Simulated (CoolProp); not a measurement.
The fluid at 399.58 K and 0.323 MPa (stagnation) flows isentropically through a choked orifice. The same conditions are run with several fluids, on thermodynamics alone (safety and materials aside).

Values from CoolProp's reference Helmholtz-energy equation of state of each fluid (diethyl ether: Thol 2014; n-perfluoropentane: Gao 2022; ethane: Bücker 2006; nitrogen: Span 2000; R125: Lemmon 2005).

Rank diethyl ether, n-perfluoropentane, ethane, nitrogen, R125 by throat to inlet pressure ratio, highest first.

n-perfluoropentane (0.608), diethyl ether (0.598), R125 (0.590), ethane (0.574), nitrogen (0.528)

```json
[
 {"fluid": "diethyl ether", "mass flux (kg/(m² s))": "961", "throat temperature (K)": "386.8"},
 {"fluid": "n-perfluoropentane", "mass flux (kg/(m² s))": "1880", "throat temperature (K)": "392.7"},
 {"fluid": "ethane", "mass flux (kg/(m² s))": "623", "throat temperature (K)": "371.2"},
 {"fluid": "nitrogen", "mass flux (kg/(m² s))": "642", "throat temperature (K)": "333.1"},
 {"fluid": "R125", "mass flux (kg/(m² s))": "1220", "throat temperature (K)": "383.6"}
]
```
